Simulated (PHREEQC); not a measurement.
Part of a PHREEQC output (ion-association model, phreeqc.dat) (species under 1e-09 mol/kgw left out):

```
Initial solution 1.

-----------------------------Solution composition------------------------------

	Elements           Molality       Moles

	Br                1.500e-02   1.500e-02
	Cl                1.140e-02   1.140e-02
	K                 1.500e-02   1.500e-02
	Na                4.000e-04   4.000e-04
	Pb                5.700e-03   5.700e-03
	S(6)              2.000e-04   2.000e-04

----------------------------Description of solution----------------------------

                                       pH  =   5.211      Charge balance
                                       pe  =   4.000
    Specific Conductance (µS/cm,  35°C)  = 3727
                        Density (g/cm³)  =   0.99678
                               Volume (L)  =   1.00664
                        Activity of water  =   0.999
                 Ionic strength (mol/kgw)  =   2.752e-02
                       Mass of water (kg)  =   1.000e+00
                 Total alkalinity (eq/kg)  =   5.305e-14
                       Temperature (°C)  =  35.00
                  Electrical balance (eq)  =   3.975e-12
 Percent error, 100*(Cat-|An|)/(Cat+|An|)  =   0.00
                               Iterations  =   7
                                  Total H  = 1.110124e+02
                                  Total O  = 5.550702e+01

----------------------------Distribution of species----------------------------

                                               Log       Log       Log    mole V
   Species          Molality    Activity  Molality  Activity     Gamma  cm³/mol

   H+              7.027e-06   6.153e-06    -5.153    -5.211    -0.058      0.00
   OH-             4.011e-09   3.396e-09    -8.397    -8.469    -0.072     -3.68
   H2O             5.551e+01   9.992e-01     1.744    -0.000     0.000     18.12
Br            1.500e-02
   Br-             1.345e-02   1.134e-02    -1.871    -1.945    -0.074     25.04
   PbBr+           1.540e-03   1.312e-03    -2.812    -2.882    -0.070     (0)
   PbBr2           5.908e-06   5.945e-06    -5.229    -5.226     0.003     (0)
Cl            1.140e-02
   Cl-             1.049e-02   8.904e-03    -1.979    -2.050    -0.071     18.39
   PbCl+           8.875e-04   7.561e-04    -3.052    -3.121    -0.070      8.37
   PbCl2           8.849e-06   8.906e-06    -5.053    -5.050     0.003     35.68
   PbCl3-          7.848e-08   6.686e-08    -7.105    -7.175    -0.070     67.12
K             1.500e-02
   K+              1.499e-02   1.271e-02    -1.824    -1.896    -0.072      9.41
   KSO4-           8.396e-06   7.204e-06    -5.076    -5.142    -0.066     34.42
Na            4.000e-04
   Na+             3.999e-04   3.418e-04    -3.398    -3.466    -0.068     -0.84
   NaSO4-          1.447e-07   1.242e-07    -6.840    -6.906    -0.066     14.53
Pb            5.700e-03
   Pb+2            3.186e-03   1.678e-03    -2.497    -2.775    -0.278    -15.25
   PbBr+           1.540e-03   1.312e-03    -2.812    -2.882    -0.070     (0)
   PbCl+           8.875e-04   7.561e-04    -3.052    -3.121    -0.070      8.37
   PbSO4           6.392e-05   6.433e-05    -4.194    -4.192     0.003     (0)
   PbCl2           8.849e-06   8.906e-06    -5.053    -5.050     0.003     35.68
   PbOH+           6.238e-06   5.314e-06    -5.205    -5.275    -0.070     (0)
   PbBr2           5.908e-06   5.945e-06    -5.229    -5.226     0.003     (0)
   Pb2OH+3         8.444e-07   1.996e-07    -6.073    -6.700    -0.626     (0)
   PbCl3-          7.848e-08   6.686e-08    -7.105    -7.175    -0.070     67.12
   Pb(SO4)2-2      4.368e-08   2.301e-08    -7.360    -7.638    -0.278     (0)
S(6)          2.000e-04
   SO4-2           1.274e-04   6.817e-05    -3.895    -4.166    -0.272     16.04
   PbSO4           6.392e-05   6.433e-05    -4.194    -4.192     0.003     (0)
   KSO4-           8.396e-06   7.204e-06    -5.076    -5.142    -0.066     34.42
   NaSO4-          1.447e-07   1.242e-07    -6.840    -6.906    -0.066     14.53
   HSO4-           6.004e-08   5.115e-08    -7.222    -7.291    -0.070     40.95
   Pb(SO4)2-2      4.368e-08   2.301e-08    -7.360    -7.638    -0.278     (0)

------------------------------Saturation indices-------------------------------

  Phase               SI** log IAP   log K(308 K,   1 atm)

  Anglesite         0.80     -6.94   -7.74  PbSO4
  H2(g)           -18.49    -21.61   -3.12  H2
  H2O(g)           -1.26     -0.00    1.26  H2O
  Halite           -7.09     -5.52    1.58  NaCl
  O2(g)           -43.07    -46.03   -2.96  O2
  Pb(OH)2          -0.17      7.65    7.82  Pb(OH)2
  Sylvite          -4.89     -3.95    0.95  KCl

**For a gas, SI = log10(fugacity). Fugacity = pressure * phi / 1 atm.
  For ideal gases, phi = 1.
```

What share of the Pb does its main species hold, and what mean charge does dissolved Pb carry?

Pb+2 holds 56 % of the Pb; over all its species the charge per Pb is 1.55.

This is a speciation only: nothing precipitates in the calculation. The solution is supersaturated, for example in Anglesite, so a real one may precipitate; this is no full list. Species that the database lacks are ignored. Rows of some solids may be left out of the saturation table. The pe isn't typed and stays at its default of 4, so the indices of metals, sulfur and redox gases mean little. The printed conductance leaves out ions that have no diffusion coefficient in the database. Solids whose constants lack an enthalpy keep their 25 °C log K in the table.
